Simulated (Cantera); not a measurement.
An isothermal, constant-pressure homogeneous reactor starts with 21.3 % CH4, 78.7 % CO2, at 1823 K and 5.00 bar.

Computed with Cantera and GRI-Mech 3.0 (53 species, 325 reactions).

x: mole fraction; the columns are a selection and need not sum to one.

```json
[
 {"t (s)": "9.00e-5", "x CH4": "0.184", "x CO2": "0.773", "x OH": "[?]", "x H2O2": "<1e-12", "x CO": "0.00385", "x C2H": "2.83e-8", "x CH2O": "8.96e-5"},
 {"t (s)": "0.000251", "x CH4": "0.143", "x CO2": "0.731", "x OH": "[?]", "x H2O2": "2.26e-12", "x CO": "0.0195", "x C2H": "1.34e-7", "x CH2O": "6.82e-5"},
 {"t (s)": "0.000700", "x CH4": "0.0908", "x CO2": "0.641", "x OH": "[?]", "x H2O2": "7.43e-12", "x CO": "0.0711", "x C2H": "2.78e-7", "x CH2O": "5.00e-5"},
 {"t (s)": "0.00195", "x CH4": "0.0375", "x CO2": "0.497", "x OH": "[?]", "x H2O2": "3.00e-11", "x CO": "0.181", "x C2H": "4.67e-7", "x CH2O": "4.93e-5"},
 {"t (s)": "0.00545", "x CH4": "0.0108", "x CO2": "0.378", "x OH": "[?]", "x H2O2": "6.80e-11", "x CO": "0.293", "x C2H": "5.28e-7", "x CH2O": "3.43e-5"},
 {"t (s)": "0.0152", "x CH4": "0.00740", "x CO2": "0.300", "x OH": "[?]", "x H2O2": "4.32e-11", "x CO": "0.386", "x C2H": "2.32e-7", "x CH2O": "1.25e-5"},
 {"t (s)": "0.0424", "x CH4": "0.00421", "x CO2": "0.241", "x OH": "[?]", "x H2O2": "2.60e-11", "x CO": "0.457", "x C2H": "5.16e-8", "x CH2O": "3.38e-6"},
 {"t (s)": "0.118", "x CH4": "0.000644", "x CO2": "0.216", "x OH": "7.58e-6", "x H2O2": "2.05e-11", "x CO": "0.485", "x C2H": "1.76e-9", "x CH2O": "4.26e-7"},
 {"t (s)": "0.330", "x CH4": "2.07e-7", "x CO2": "0.214", "x OH": "7.72e-6", "x H2O2": "2.12e-11", "x CO": "0.487", "x C2H": "<1e-12", "x CH2O": "1.11e-7"},
 {"t (s)": "0.921", "x CH4": "1.44e-8", "x CO2": "0.214", "x OH": "7.72e-6", "x H2O2": "2.12e-11", "x CO": "0.487", "x C2H": "<1e-12", "x CH2O": "1.11e-7"},
 {"t (s)": "2.57", "x CH4": "1.44e-8", "x CO2": "0.214", "x OH": "7.72e-6", "x H2O2": "2.12e-11", "x CO": "0.487", "x C2H": "<1e-12", "x CH2O": "1.11e-7"},
 {"t (s)": "7.17", "x CH4": "1.44e-8", "x CO2": "0.214", "x OH": "7.72e-6", "x H2O2": "2.12e-11", "x CO": "0.487", "x C2H": "<1e-12", "x CH2O": "1.11e-7"},
 {"t (s)": "20.0", "x CH4": "1.44e-8", "x CO2": "0.214", "x OH": "7.72e-6", "x H2O2": "2.12e-11", "x CO": "0.487", "x C2H": "<1e-12", "x CH2O": "1.11e-7"}
]
```

### Question
Complete the blanks.

### Answer

- 9.00e-5, x OH: 1.27e-6
- 0.000251, x OH: 2.45e-6
- 0.000700, x OH: 4.49e-6
- 0.00195, x OH: 9.14e-6
- 0.00545, x OH: 1.38e-5
- 0.0152, x OH: 1.10e-5
- 0.0424, x OH: 8.56e-6
